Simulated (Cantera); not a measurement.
Feed: 1 mol CHF₃, 0.029 mol Si, held at 1050 K and 1.00 bar.

Method: chemical equilibrium by Gibbs-energy minimisation in Cantera with the NASA 1993 tables (ideal gas, pure condensed phases). Candidate condensed phases: C, C₆H₆, C₇H₈, C₈H₁₈, Si, SiC; 113 gas species. Gases not in the tables: C₂F₆ and larger saturated fluorocarbons. The numbers say what is thermodynamically allowed, not how fast it happens.

Base state: HF 0.667, CF₄ 0.314, SiF₄ 0.0193, H₂F₂ 1.48e-5 (mole fractions); condensed: C(graphite).

### Question
What changes in the equilibrium state with this change: CHF₃ replaced by CCl₄?

### Answer
| species | before | after |
|---|---|---|
| Cl₂ | 0 | 0.980 |
| SiCl₄ | 0 | 0.0148 |
| CCl₄ | 0 | 0.00395 |
| HF | 0.667 | 0 |
| CF₄ | 0.314 | 0 |
| SiF₄ | 0.0193 | 0 |
| Cl | 0 | 0.000784 |
| H₂F₂ | 1.48e-5 | 0 |
| C(graphite), mol | 0.529 | 0.992 |
Gases not in the tables: chlorinated aromatics.
